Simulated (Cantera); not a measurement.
Standard-state values (1 bar) from the NASA 1993 polynomials, evaluated with Cantera. Values are per mole of reaction as written; species without (g) are pure solids or liquids, kept so even where they would boil at 1 bar.

Between 300 and 2325 K, where is each reaction favourable under standard conditions?
- 4 Ca + SF6(g) = 3 CaF2 + CaS


- 4 Ca + SF6(g) = 3 CaF2 + CaS: ΔG° is -2871 kJ at 300 K and -2589 kJ at 2325 K; it stays negative (K > 1). ΔH° is -2753 kJ and ΔS° -70 J/K at 2325 K.
